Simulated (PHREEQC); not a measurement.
# Hard or scaling water

Dissolve 6.8 mmol/kgw CaSO4, 1.8 mmol/kgw Na2SO4 and 1.1 mmol/kgw H4SiO4 at 50 °C. Closed to the air; pH follows from the charge balance.

Computed with PHREEQC (ion-association model, phreeqc.dat).

Give the saturation index SI = log(IAP/K) of SiO2(a) (SiO2), Chalcedony (SiO2), Gypsum (CaSO4:2H2O), Quartz (SiO2), before anything precipitates. Which could form?

SiO2(a) -0.43; Chalcedony +0.33; Gypsum -0.41; Quartz +0.68. Supersaturated: Chalcedony, Quartz. (pH 6.30.)

Constants without temperature data keep their 25 °C values here.

A positive SI says that a solid can form, not how fast.
